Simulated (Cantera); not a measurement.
Premixed flame

A freely propagating, adiabatic, planar premixed flame of C₂H₄ : O₂ : N₂ = 1 : 4.11 : 16.4 (molar parts), unburnt at 425 K and 4.93 atm; multicomponent+Soret transport, grid criteria slope 0.08 and curve 0.16, no radiation.

Computed with Cantera and GRI-Mech 3.0 (53 species, 325 reactions). GRI-Mech 3.0 was tuned for natural gas; its chemistry of ethylene as a main component is partial and can be far from experiment. Burning velocities carry a grid error of a few per cent, more on coarse grids.

```json
[
 {"z (mm)": "-0.272", "T (K)": "425", "u (m/s)": "0.529", "x C₂H₄": "0.0465", "x O₂": "0.191", "x CH₂CO": "3.07e-8", "x O": "<1e-8", "x C₂H": "<1e-8", "x OH": "<1e-8"},
 {"z (mm)": "-0.182", "T (K)": "427", "u (m/s)": "0.531", "x C₂H₄": "0.0465", "x O₂": "0.191", "x CH₂CO": "3.43e-7", "x O": "<1e-8", "x C₂H": "<1e-8", "x OH": "<1e-8"},
 {"z (mm)": "-0.136", "T (K)": "433", "u (m/s)": "0.539", "x C₂H₄": "0.0464", "x O₂": "0.191", "x CH₂CO": "2.12e-6", "x O": "<1e-8", "x C₂H": "<1e-8", "x OH": "<1e-8"},
 {"z (mm)": "-0.0908", "T (K)": "473", "u (m/s)": "0.591", "x C₂H₄": "0.0458", "x O₂": "0.188", "x CH₂CO": "2.66e-5", "x O": "<1e-8", "x C₂H": "<1e-8", "x OH": "1.15e-8"},
 {"z (mm)": "-0.0454", "T (K)": "774", "u (m/s)": "0.974", "x C₂H₄": "0.0372", "x O₂": "0.165", "x CH₂CO": "0.000487", "x O": "4.85e-7", "x C₂H": "<1e-8", "x OH": "7.75e-6"},
 {"z (mm)": "-0.0227", "T (K)": "1143", "u (m/s)": "1.45", "x C₂H₄": "0.0219", "x O₂": "0.132", "x CH₂CO": "0.00152", "x O": "2.88e-5", "x C₂H": "<1e-8", "x OH": "0.000178"},
 {"z (mm)": "0", "T (K)": "1521", "u (m/s)": "1.94", "x C₂H₄": "0.00534", "x O₂": "0.0958", "x CH₂CO": "0.00182", "x O": "0.000459", "x C₂H": "1.61e-7", "x OH": "0.00115"},
 {"z (mm)": "0.0227", "T (K)": "1720", "u (m/s)": "2.20", "x C₂H₄": "0.000334", "x O₂": "0.0749", "x CH₂CO": "0.000454", "x O": "0.00184", "x C₂H": "1.74e-7", "x OH": "0.00291"},
 {"z (mm)": "0.0454", "T (K)": "1811", "u (m/s)": "2.30", "x C₂H₄": "9.05e-6", "x O₂": "0.0660", "x CH₂CO": "4.49e-5", "x O": "0.00268", "x C₂H": "1.47e-8", "x OH": "0.00407"},
 {"z (mm)": "0.0908", "T (K)": "1915", "u (m/s)": "2.41", "x C₂H₄": "<1e-8", "x O₂": "0.0587", "x CH₂CO": "3.62e-7", "x O": "0.00247", "x C₂H": "<1e-8", "x OH": "0.00468"},
 {"z (mm)": "0.182", "T (K)": "2009", "u (m/s)": "2.52", "x C₂H₄": "<1e-8", "x O₂": "0.0540", "x CH₂CO": "<1e-8", "x O": "0.00148", "x C₂H": "<1e-8", "x OH": "0.00417"},
 {"z (mm)": "0.363", "T (K)": "2067", "u (m/s)": "2.58", "x C₂H₄": "<1e-8", "x O₂": "0.0519", "x CH₂CO": "<1e-8", "x O": "0.000625", "x C₂H": "<1e-8", "x OH": "0.00295"},
 {"z (mm)": "0.726", "T (K)": "2092", "u (m/s)": "2.61", "x C₂H₄": "<1e-8", "x O₂": "0.0511", "x CH₂CO": "<1e-8", "x O": "0.000255", "x C₂H": "<1e-8", "x OH": "0.00196"}
]
```
x: mole fraction of selected species; z is measured from the peak of heat release.

| Property | Value |
|---|---|
| laminar burning velocity | 52.9 cm/s |
| thermal thickness | 0.0908 mm |
| peak x(CH₂CO) | 0.00206 |
| peak x(O) | 0.00274 |
| peak x(C₂H) | 2.72e-7 |
| peak x(OH) | 0.00468 |
